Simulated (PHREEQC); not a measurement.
Consider water at 25 °C with 0.0039 mol/kgw (NH4)2HPO4 and 0.0077 mol/kgw (CH3)4NCl. Closed to the air; pH follows from the charge balance.

All values are PHREEQC results (ion-association model, wateq4f.dat), not measurements.

| quantity | before | after |
|---|---|---|
| pH | 8.01 | 8.02 |
| ionic strength (mol/kgw) | 0.0186 | 0.0117 |

Problem. Which change was made?
A. temperature from 25 to 60 °C
B. (CH3)4NCl from 0.0077 to 0.00077 mol/kgw
C. (NH4)2HPO4 from 0.0039 to 0.039 mol/kgw
D. temperature from 25 to 30 °C
E. temperature from 25 to 5 °C

Solution. B, (CH3)4NCl from 0.0077 to 0.00077 mol/kgw

This is a speciation only: nothing precipitates in the calculation. (CH3)4N+ isn't in the database: it is added as a free cation with an ion size of 4 Å. H3PO4, which wateq4f.dat lacks, is added to it with the constant of phreeqc.dat.
